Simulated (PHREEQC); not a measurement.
PHREEQC input (ion-association model, phreeqc.dat):

```
SOLUTION 1
  temp 20
  units mol/kgw
  pH 7 charge
  S(6) 0.089
  Cu(2) 0.022
END
```

Output:

```
Initial solution 1.

-----------------------------Solution composition------------------------------

	Elements           Molality       Moles

	Cu(2)             2.200e-02   2.200e-02
	S(6)              8.900e-02   8.900e-02

----------------------------Description of solution----------------------------

                                       pH  =   1.205      Charge balance
                                       pe  =   4.000
    Specific Conductance (µS/cm,  20°C)  = 24656
                        Density (g/cm³)  =   1.00587
                               Volume (L)  =   1.00419
                        Activity of water  =   0.997
                 Ionic strength (mol/kgw)  =   1.434e-01
                       Mass of water (kg)  =   1.000e+00
                 Total alkalinity (eq/kg)  =  -1.340e-01
                       Temperature (°C)  =  20.00
                  Electrical balance (eq)  =   3.885e-11
 Percent error, 100*(Cat-|An|)/(Cat+|An|)  =   0.00
                               Iterations  =   8
                                  Total H  = 1.111464e+02
                                  Total O  = 5.586222e+01

----------------------------Distribution of species----------------------------

                                               Log       Log       Log    mole V
   Species          Molality    Activity  Molality  Activity     Gamma  cm³/mol

   H+              7.690e-02   6.244e-02    -1.114    -1.205    -0.090      0.00
   OH-             1.486e-13   1.093e-13   -12.828   -12.961    -0.134     -3.86
   H2O             5.551e+01   9.969e-01     1.744    -0.001     0.000     18.05
Cu(2)         2.200e-02
   Cu+2            1.415e-02   5.149e-03    -1.849    -2.288    -0.439    -25.85
   CuSO4           7.848e-03   8.111e-03    -2.105    -2.091     0.014     12.42
   CuOH+           1.104e-09   8.221e-10    -8.957    -9.085    -0.128     (0)
   Cu2(OH)2+2      5.251e-13   1.785e-13   -12.280   -12.748    -0.469     (0)
   Cu(OH)2         2.653e-14   2.742e-14   -13.576   -13.562     0.014     (0)
   Cu(OH)3-        3.455e-26   2.638e-26   -25.461   -25.579    -0.117     (0)
   Cu(OH)4-2       2.473e-37   8.406e-38   -36.607   -37.075    -0.469     (0)
H(0)          5.618e-14
   H2              2.809e-14   2.903e-14   -13.551   -13.537     0.014     28.61
O(0)          0.000e+00
   O2              0.000e+00   0.000e+00   -66.964   -66.950     0.014     29.98
S(6)          8.900e-02
   HSO4-           5.710e-02   4.360e-02    -1.243    -1.361    -0.117     40.21
   SO4-2           2.405e-02   7.992e-03    -1.619    -2.097    -0.478     15.05
   CuSO4           7.848e-03   8.111e-03    -2.105    -2.091     0.014     12.42

------------------------------Saturation indices-------------------------------

  Phase               SI** log IAP   log K(293 K,   1 atm)

  H2(g)           -10.45    -13.54   -3.09  H2
  H2O(g)           -1.63     -0.00    1.63  H2O
  O2(g)           -64.10    -66.95   -2.85  O2

**For a gas, SI = log10(fugacity). Fugacity = pressure * phi / 1 atm.
  For ideal gases, phi = 1.
```

Precipitation was switched off in this run. Complexes and solids missing from the database can't appear. Rows of some solids may be left out of the saturation table. The pe isn't typed and stays at its default of 4, so the indices of metals, sulfur and redox gases mean little.
